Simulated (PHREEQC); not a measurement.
PHREEQC input (ion-association model, phreeqc.dat):

```
SOLUTION 1
  temp 5
  pressure 50
  units mol/kgw
  pH 7 charge
  N(5) 0.2004
  Pb 0.0042
  K 0.13
  Zn 0.031
END
```

Output (species under 1e-12 mol/kgw left out):

```
Initial solution 1.

-----------------------------Solution composition------------------------------

	Elements           Molality       Moles

	K                 1.300e-01   1.300e-01
	N(5)              2.004e-01   2.004e-01
	Pb                4.200e-03   4.200e-03
	Zn                3.100e-02   3.100e-02

----------------------------Description of solution----------------------------

                                       pH  =   5.361      Charge balance
                                       pe  =   4.000
    Specific Conductance (µS/cm,   5°C)  = 12267
                        Density (g/cm³)  =   1.01695
                               Volume (L)  =   1.00340
                        Activity of water  =   0.994
                 Ionic strength (mol/kgw)  =   2.317e-01
                       Mass of water (kg)  =   1.000e+00
                 Total alkalinity (eq/kg)  =   5.195e-14
                       Temperature (°C)  =   5.00
                           Pressure (atm)  = 50.00
                  Electrical balance (eq)  =   4.148e-12
 Percent error, 100*(Cat-|An|)/(Cat+|An|)  =   0.00
                               Iterations  =   6
                                  Total H  = 1.110124e+02
                                  Total O  = 5.610742e+01

----------------------------Distribution of species----------------------------

                                               Log       Log       Log    mole V
   Species          Molality    Activity  Molality  Activity     Gamma  cm³/mol

   H+              5.467e-06   4.357e-06    -5.262    -5.361    -0.099      0.00
   OH-             6.348e-10   4.460e-10    -9.197    -9.351    -0.153     -4.35
   H2O             5.551e+01   9.938e-01     1.744    -0.003     0.000     17.97
K             1.300e-01
   K+              1.300e-01   9.207e-02    -0.886    -1.036    -0.150      8.67
N(5)          2.004e-01
   NO3-            1.984e-01   1.368e-01    -0.702    -0.864    -0.161     27.19
   PbNO3+          1.953e-03   1.462e-03    -2.709    -2.835    -0.126     (0)
Pb            4.200e-03
   Pb+2            2.241e-03   7.024e-04    -2.650    -3.153    -0.504    -14.23
   PbNO3+          1.953e-03   1.462e-03    -2.709    -2.835    -0.126     (0)
   PbOH+           4.208e-06   3.149e-06    -5.376    -5.502    -0.126     (0)
   Pb2OH+3         6.534e-07   4.803e-08    -6.185    -7.319    -1.134     (0)
   Pb(OH)2         2.753e-10   2.904e-10    -9.560    -9.537     0.023     (0)
Zn            3.100e-02
   Zn+2            3.100e-02   9.097e-03    -1.509    -2.041    -0.532    -22.52
   ZnOH+           5.922e-07   4.431e-07    -6.228    -6.354    -0.126     (0)
   Zn(OH)2         5.813e-09   6.131e-09    -8.236    -8.212     0.023     (0)

------------------------------Saturation indices-------------------------------

  Phase               SI** log IAP   log K(278 K,  50 atm)

  H2(g)           -18.74    -21.81   -3.06  H2
  H2O(g)           -2.04     -0.00    2.04  H2O
  O2(g)           -53.00    -55.74   -2.74  O2
  Pb(OH)2          -1.30      7.56    8.87  Pb(OH)2
  Zn(OH)2(e)       -2.81      8.68   11.49  Zn(OH)2

**For a gas, SI = log10(fugacity). Fugacity = pressure * phi / 1 atm.
  For ideal gases, phi = 1.
```

No solid was allowed to form. Under pressure, the constants of complexes without a molar volume in the database are unreliable. Away from 25 °C the constants follow the database's enthalpies or fits; those with neither stay at their 25 °C values. Rows of some solids may be left out of the saturation table. The pe isn't typed and stays at its default of 4, so the indices of metals, sulfur and redox gases mean little. Solids whose constants lack an enthalpy keep their 25 °C log K in the table. Solids without a molar volume get a wrong pressure term in the table.
